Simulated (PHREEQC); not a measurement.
## Buffer: an equilibrium model

Make-up at 53 °C: 0.0022 mol/kgw KH2PO4, 0.29 mol/kgw Na2CO3 and 0.0048 mol/kgw KCl. Closed to the air; pH follows from the charge balance.

Computed with PHREEQC (ion-association model, phreeqc.dat).

Problem. Give the saturation index SI = log(IAP/K) of Halite (NaCl), Sylvite (KCl), before anything precipitates. Which could form?

Solution. Halite -4.71; Sylvite -5.88. All of them are undersaturated. (pH 10.57.)

Away from 25 °C the constants follow the database's enthalpies or fits; those with neither stay at their 25 °C values.

A positive SI says that a solid can form, not how fast.
